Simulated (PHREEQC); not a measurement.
## Metal-bearing waste water: speciation

Dissolve 0.077 mol Al2(SO4)3, 0.018 mol CaCl2, 0.0008 mol H2SO4 and 0.0008 mol Na2SO4 per kg of water at 80 °C. Closed to the air; pH follows from the charge balance.

All values are PHREEQC results (ion-association model, wateq4f.dat), not measurements.

Problem. Give the saturation index SI = log(IAP/K) of Boehmite (AlOOH), Al(OH)3(a) (Al(OH)3), before anything precipitates. Which could form?

Solution. Boehmite +1.41; Al(OH)3(a) -0.99. Supersaturated: Boehmite. (pH 3.24.)

Constants without temperature data keep their 25 °C values here.

A positive SI says that a solid can form, not how fast.
